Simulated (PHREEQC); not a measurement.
0.013 mol of Quartz (SiO2) reacts with 1 kg of water at 60 °C by the database's rate law, with 0.39 m² per mol, salt factor 1. O2 is buffered at 0.21 atm. The system is closed to CO2. Nothing may precipitate in this run.

The numbers come from PHREEQC with the ion-association model, phreeqc.dat.

| time (s) | dissolved Si (mol/kgw) | SI of Quartz |
|---|---|---|
| 50000 | 2.33e-10 | -6.11 |
| 79200 | 3.70e-10 | -5.91 |
| 126000 | 5.88e-10 | -5.71 |
| 199000 | 9.29e-10 | -5.51 |
| 315000 | 1.47e-9 | -5.31 |
| 500000 | 2.33e-9 | -5.11 |
| 792000 | 3.70e-9 | -4.91 |
| 1260000 | 5.88e-9 | -4.71 |
| 1990000 | 9.29e-9 | -4.51 |
| 3150000 | 1.47e-8 | -4.31 |
| 5000000 | 2.33e-8 | -4.11 |
| 7920000 | 3.70e-8 | -3.91 |
| 1.26e7 | 5.88e-8 | -3.71 |
| 1.99e7 | 9.29e-8 | -3.51 |
| 3.15e7 | 1.47e-7 | -3.31 |
| 5.00e7 | 2.33e-7 | -3.11 |

Constants without temperature data keep their 25 °C values here.
